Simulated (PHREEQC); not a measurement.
PHREEQC input (ion-association model, phreeqc.dat):

```
SOLUTION 1
  temp 25
  units mmol/kgw
  pH 7 charge
  K 30.089
  N(5) 0.089
END
```

Output:

```
Initial solution 1.

-----------------------------Solution composition------------------------------

	Elements           Molality       Moles

	K                 3.009e-02   3.009e-02
	N(5)              8.900e-05   8.900e-05

----------------------------Description of solution----------------------------

                                       pH  =  12.399      Charge balance
                                       pe  =   4.000
    Specific Conductance (µS/cm,  25°C)  = 7286
                        Density (g/cm³)  =   0.99857
                               Volume (L)  =   1.00312
                        Activity of water  =   0.999
                 Ionic strength (mol/kgw)  =   3.009e-02
                       Mass of water (kg)  =   1.000e+00
                 Total alkalinity (eq/kg)  =   3.000e-02
                       Temperature (°C)  =  25.00
                  Electrical balance (eq)  =  -1.883e-10
 Percent error, 100*(Cat-|An|)/(Cat+|An|)  =  -0.00
                               Iterations  =   6
                                  Total H  = 1.110424e+02
                                  Total O  = 5.553648e+01

----------------------------Distribution of species----------------------------

                                               Log       Log       Log    mole V
   Species          Molality    Activity  Molality  Activity     Gamma  cm³/mol

   OH-             3.000e-02   2.531e-02    -1.523    -1.597    -0.074     -3.94
   H+              4.570e-13   3.994e-13   -12.340   -12.399    -0.058      0.00
   H2O             5.551e+01   9.990e-01     1.744    -0.000     0.000     18.07
H(0)          2.243e-36
   H2              1.122e-36   1.129e-36   -35.950   -35.947     0.003     28.61
K             3.009e-02
   K+              3.009e-02   2.542e-02    -1.522    -1.595    -0.073      9.13
N(5)          8.900e-05
   NO3-            8.900e-05   7.479e-05    -4.051    -4.126    -0.076     29.63
O(0)          6.477e-21
   O2              3.238e-21   3.261e-21   -20.490   -20.487     0.003     30.40

------------------------------Saturation indices-------------------------------

  Phase               SI** log IAP   log K(298 K,   1 atm)

  H2(g)           -32.85    -35.95   -3.10  H2
  H2O(g)           -1.50     -0.00    1.50  H2O
  O2(g)           -17.59    -20.49   -2.89  O2

**For a gas, SI = log10(fugacity). Fugacity = pressure * phi / 1 atm.
  For ideal gases, phi = 1.
```

No solid was allowed to form. Species that the database lacks are ignored. Rows of some solids may be left out of the saturation table. The pe isn't typed and stays at its default of 4, so the indices of metals, sulfur and redox gases mean little.
